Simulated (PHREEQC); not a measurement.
Part of a PHREEQC output (ion-association model, wateq4f.dat) (species under 1e-09 mol/kgw left out):

```
Initial solution 1.

-----------------------------Solution composition------------------------------

	Elements           Molality       Moles

	Ba                1.200e-03   1.200e-03
	Cd                1.200e-02   1.200e-02
	Cl                1.423e-01   1.423e-01
	Na                1.900e-03   1.900e-03
	Zn                5.700e-02   5.700e-02

----------------------------Description of solution----------------------------

                                       pH  =   5.107      Charge balance
                                       pe  =   4.000
                        Activity of water  =   0.997
                 Ionic strength (mol/kgw)  =   1.779e-01
                       Mass of water (kg)  =   1.000e+00
                 Total alkalinity (eq/kg)  =  -1.659e-18
                       Temperature (°C)  =  25.00
                  Electrical balance (eq)  =   4.042e-18
 Percent error, 100*(Cat-|An|)/(Cat+|An|)  =   0.00
                               Iterations  =   8
                                  Total H  = 1.110125e+02
                                  Total O  = 5.550623e+01

----------------------------Distribution of species----------------------------

                                               Log       Log       Log    mole V
   Species          Molality    Activity  Molality  Activity     Gamma  cm³/mol

   H+              9.741e-06   7.814e-06    -5.011    -5.107    -0.096      0.00
   OH-             1.782e-09   1.277e-09    -8.749    -8.894    -0.145     (0)
   H2O             5.551e+01   9.967e-01     1.744    -0.001     0.000     18.07
Ba            1.200e-03
   Ba+2            1.200e-03   3.723e-04    -2.921    -3.429    -0.508     (0)
Cd            1.200e-02
   CdCl+           7.664e-03   5.760e-03    -2.116    -2.240    -0.124     (0)
   Cd+2            2.125e-03   6.778e-04    -2.673    -3.169    -0.496     (0)
   CdCl2           2.051e-03   2.136e-03    -2.688    -2.670     0.018     (0)
   CdCl3-          1.596e-04   1.199e-04    -3.797    -3.921    -0.124     (0)
   CdOHCl          2.913e-07   3.034e-07    -6.536    -6.518     0.018     (0)
   CdOH+           9.569e-09   7.191e-09    -8.019    -8.143    -0.124     (0)
Cl            1.423e-01
   Cl-             1.234e-01   8.898e-02    -0.909    -1.051    -0.142     (0)
   CdCl+           7.664e-03   5.760e-03    -2.116    -2.240    -0.124     (0)
   ZnCl+           5.681e-03   4.130e-03    -2.246    -2.384    -0.138     (0)
   CdCl2           2.051e-03   2.136e-03    -2.688    -2.670     0.018     (0)
   ZnCl2           3.694e-04   3.848e-04    -3.432    -3.415     0.018     (0)
   CdCl3-          1.596e-04   1.199e-04    -3.797    -3.921    -0.124     (0)
   ZnCl3-          5.284e-05   3.842e-05    -4.277    -4.415    -0.138     (0)
   ZnOHCl          6.222e-06   6.482e-06    -5.206    -5.188     0.018     (0)
   ZnCl4-2         5.523e-06   1.713e-06    -5.258    -5.766    -0.508     (0)
   CdOHCl          2.913e-07   3.034e-07    -6.536    -6.518     0.018     (0)
Na            1.900e-03
   Na+             1.900e-03   1.425e-03    -2.721    -2.846    -0.125     (0)
Zn            5.700e-02
   Zn+2            5.088e-02   1.725e-02    -1.293    -1.763    -0.470     (0)
   ZnCl+           5.681e-03   4.130e-03    -2.246    -2.384    -0.138     (0)
   ZnCl2           3.694e-04   3.848e-04    -3.432    -3.415     0.018     (0)
   ZnCl3-          5.284e-05   3.842e-05    -4.277    -4.415    -0.138     (0)
   ZnOHCl          6.222e-06   6.482e-06    -5.206    -5.188     0.018     (0)
   ZnCl4-2         5.523e-06   1.713e-06    -5.258    -5.766    -0.508     (0)
   ZnOH+           3.210e-06   2.412e-06    -5.494    -5.618    -0.124     (0)
   Zn(OH)2         3.391e-09   3.532e-09    -8.470    -8.452     0.018     (0)

------------------------------Saturation indices-------------------------------

  Phase               SI** log IAP   log K(298 K,   1 atm)

  Cd(gamma)       -24.76    -11.17   13.59  Cd
  Cd(OH)2          -6.61      7.04   13.65  Cd(OH)2
  Cd(OH)2(a)       -6.69      7.04   13.73  Cd(OH)2
  CdCl2            -4.59     -5.27   -0.68  CdCl2
  CdCl2:2.5H2O     -3.33     -5.27   -1.94  CdCl2:2.5H2O
  CdCl2:H2O        -3.56     -5.27   -1.71  CdCl2:H2O
  CdMetal         -24.66    -11.17   13.49  Cd
  CdOHCl           -2.63      0.89    3.52  CdOHCl
  H2(g)           -18.21    -21.36   -3.15  H2
  H2O(g)           -1.51     -0.00    1.51  H2O
  Halite           -5.48     -3.90    1.58  NaCl
  Monteponite      -6.73      7.04   13.77  CdO
  O2(g)           -46.76    -49.65   -2.89  O2
  Zincite(c)       -2.69      8.45   11.14  ZnO
  Zn(OH)2-a        -4.00      8.45   12.45  Zn(OH)2
  Zn(OH)2-b        -3.30      8.45   11.75  Zn(OH)2
  Zn(OH)2-c        -3.75      8.45   12.20  Zn(OH)2
  Zn(OH)2-e        -3.05      8.45   11.50  Zn(OH)2
  Zn(OH)2-g        -3.26      8.45   11.71  Zn(OH)2
  Zn2(OH)3Cl       -4.46     10.74   15.20  Zn2(OH)3Cl
  Zn5(OH)8Cl2      -8.57     29.93   38.50  Zn5(OH)8Cl2
  ZnCl2           -10.89     -3.86    7.03  ZnCl2
  ZnMetal         -35.52     -9.76   25.76  Zn
  ZnO(a)           -2.86      8.45   11.31  ZnO

**For a gas, SI = log10(fugacity). Fugacity = pressure * phi / 1 atm.
  For ideal gases, phi = 1.
```

Task: What share of the Cd does its main species hold, and what mean charge does dissolved Cd carry?

Result: CdCl+ holds 64 % of the Cd; over all its species the charge per Cd is 0.98.

Precipitation was switched off in this run. Species that the database lacks are ignored. Rows of some solids may be left out of the saturation table. The pe isn't typed and stays at its default of 4, so the indices of metals, sulfur and redox gases mean little.
